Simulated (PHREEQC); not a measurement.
Dissolve 18 mmol/kgw CaCl2, 0.1 mmol/kgw Na2HPO4 and 0.61 mmol/kgw NaCl at 80 °C. Closed to the air; pH follows from the charge balance.

Model: ion-association model, phreeqc.dat, run in PHREEQC.

Each row changes one thing in this solution. This is a speciation only: nothing precipitates in the calculation.

| case | pH | CaOH+ (mol/kgw) | SI of Halite (NaCl) |
|---|---|---|---|
| as made | 7.14 | 2.19e-8 | -6.33 |
| Na2HPO4 from 0.0001 to 0.0002 mol/kgw | 7.19 | 2.45e-8 | -6.24 |
| Na2HPO4 from 0.0001 to 9e-05 mol/kgw | ? | 2.15e-8 | -6.35 |
| diluted 2-fold with water | 7.14 | ? | -6.89 |
| temperature from 80 to 90 °C | 7.06 | 1.80e-8 | ? |
| Na2HPO4 left out | 6.28 | 3.02e-9 | -6.46 |
| NaCl left out | 7.14 | 2.20e-8 | -6.95 |
| 0.024 mol/kgw TMAH added | 10.85 | 0.000101 | -6.36 |
| diluted 10-fold with water | 7.02 | 2.40e-9 | -8.21 |

### Question
Complete the blanks.

### Answer

- Na2HPO4 from 0.0001 to 9e-05 mol/kgw, pH: 7.13
- diluted 2-fold with water, CaOH+ (mol/kgw): 1.25e-8
- temperature from 80 to 90 °C, SI of Halite (NaCl): -6.34

Some of these states are supersaturated (in Hydroxyapatite, for instance). (CH3)4N+ isn't in the database: it is added as a free cation with an ion size of 4 Å. Away from 25 °C the constants follow the database's enthalpies or fits; those with neither stay at their 25 °C values.
